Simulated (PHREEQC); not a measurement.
NH3 is added in steps, without added water, to 1 kg of water holding 0.013 mol/kgw H2SO4, 0.01 mol/kgw MnSO4 and 0.016 mol/kgw MgSO4, at 25 °C. No oxygen is let in. CO2 from the air is kept out. The run lets Brucite, Pyrochroite, Epsomite precipitate or redissolve, and no other solid.

Base run: PHREEQC, ion-association model, wateq4f.dat. Each further column changes one thing. The table gives pH.

```
NH3 added (mol)  base  H2SO4 replaced by KHSO4 at the same molality  MnSO4 from 0.01 to 0.05 mol/kgw  diluted 2-fold with water  no solid may form
---------------  ----  --------------------------------------------  -------------------------------  -------------------------  -----------------
0                1.90                                             ?                                ?                       2.13               1.90
0.0165           2.38                                             ?                                ?                       8.79               2.38
0.0385           8.94                                          9.12                                ?                       9.31               9.07
0.055            9.08                                          9.32                             8.67                       9.53               9.44
0.0715           9.25                                          9.50                             8.71                       9.70               9.63
0.0935           9.45                                          9.66                             8.77                       9.79               9.80
0.11             9.56                                          9.69                             8.83                       9.83               9.89
```

Q: Fill in the missing entries.

A: 
- 0, H2SO4 replaced by KHSO4 at the same molality: 2.24
- 0, MnSO4 from 0.01 to 0.05 mol/kgw: 2.02
- 0.0165, H2SO4 replaced by KHSO4 at the same molality: 8.82
- 0.0165, MnSO4 from 0.01 to 0.05 mol/kgw: 2.49
- 0.0385, MnSO4 from 0.01 to 0.05 mol/kgw: 8.63

 In at least one series the solution becomes supersaturated in solids that the run did not let form, among them Brucite, Pyrochroite.
